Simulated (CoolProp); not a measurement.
The fluid at 298.15 K and 0.128 MPa is throttled through a valve to 0.0283 MPa with no heat exchange. The same conditions are run with several fluids, on thermodynamics alone (safety and materials aside).

The numbers come from the reference Helmholtz-energy equation of state of each fluid (ethanol: Schroeder 2014; diethyl ether: Thol 2014; methanol: de Reuck 1993; dimethyl carbonate: Zhou 2011; n-decane: Lemmon 2006) in CoolProp.

```csv
fluid,temperature change (K),final phase,final density (kg/m³)
ethanol,+0.0,liquid,785
diethyl ether,-22.1,"two-phase, vapour fraction 0.132",6.99
methanol,+0.0,liquid,786
dimethyl carbonate,+0.0,liquid,1060
n-decane,+0.0,liquid,726
```
